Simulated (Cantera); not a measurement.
An adiabatic, constant-volume homogeneous reactor starts with C₂H₄ : O₂ : N₂ = 1 : 5.66 : 48.1 (molar parts), equivalence ratio 0.53, at 1523 K and 4.93 atm. Integrator tolerance rtol = 1e-08.

Cantera simulation using GRI-Mech 3.0 (53 species, 325 reactions); the numbers are that mechanism's predictions, not measurements. GRI-Mech 3.0 was tuned for natural gas; its chemistry of ethylene as a main component is partial and can be far from experiment.

```csv
quantity,before,after
time of steepest temperature rise,14.7 µs,12.0 µs
temperature at 8.00 s,2312 K,2725 K
equilibrium temperature,2312 K,2725 K
x(C₂H₄) at 8.00 s,<1e-12 (gas-phase equilibrium <1e-12),<1e-12 (gas-phase equilibrium <1e-12)
x(O₂) at 8.00 s,0.0444 (gas-phase equilibrium 0.0444),0.00689 (gas-phase equilibrium 0.00689)
x(OH) at 8.00 s,0.00187 (gas-phase equilibrium 0.00187),0.00525 (gas-phase equilibrium 0.00525)
x(C₂H) at 8.00 s,<1e-12 (gas-phase equilibrium <1e-12),<1e-12 (gas-phase equilibrium <1e-12)
x(N₂O) at 8.00 s,1.26e-6 (gas-phase equilibrium 1.26e-6),1.09e-6 (gas-phase equilibrium 1.09e-6)
```

Q: Which change was made?
(A) initial temperature 1523 to 1100 K
(B) C2H4 1 to 1.9 parts
(C) pressure from 4.93 atm to 0.691 atm
(D) initial temperature 1523 to 1175 K

A: B, C2H4 1 to 1.9 parts
